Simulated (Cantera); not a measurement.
Predominance diagram of Cu at 1250 K against the partial pressures of O2 and H2O (log10, bar). Standard-state values (1 bar) from the NASA 1993 polynomials, evaluated with Cantera. Candidates: Cu(s), CuO(s), Cu(OH)2(s), Cu2O(s). Only these pure phases compete in this equilibrium. 

Task: Which phase is stable at these pairs, and which metal-bearing vapour leads over it? (-9, -4); (-9.5, -1); (-1.5, -2); (-2.5, 1); (-10, -9); (-6.5, -4); (-5.5, -5)

Result: 
```json
[
 {"log p(O2)": "-9", "log p(H2O)": "-4", "phase": "Cu(s)", "chief vapour": "Cu", "log p (bar)": "-7.3"},
 {"log p(O2)": "-9.5", "log p(H2O)": "-1", "phase": "Cu(s)", "chief vapour": "Cu", "log p (bar)": "-7.3"},
 {"log p(O2)": "-1.5", "log p(H2O)": "-2", "phase": "Cu2O(s)", "chief vapour": "Cu", "log p (bar)": "-8.6"},
 {"log p(O2)": "-2.5", "log p(H2O)": "1", "phase": "Cu2O(s)", "chief vapour": "Cu", "log p (bar)": "-8.3"},
 {"log p(O2)": "-10", "log p(H2O)": "-9", "phase": "Cu(s)", "chief vapour": "Cu", "log p (bar)": "-7.3"},
 {"log p(O2)": "-6.5", "log p(H2O)": "-4", "phase": "Cu(s)", "chief vapour": "Cu", "log p (bar)": "-7.3"},
 {"log p(O2)": "-5.5", "log p(H2O)": "-5", "phase": "Cu2O(s)", "chief vapour": "Cu", "log p (bar)": "-7.6"}
]
```
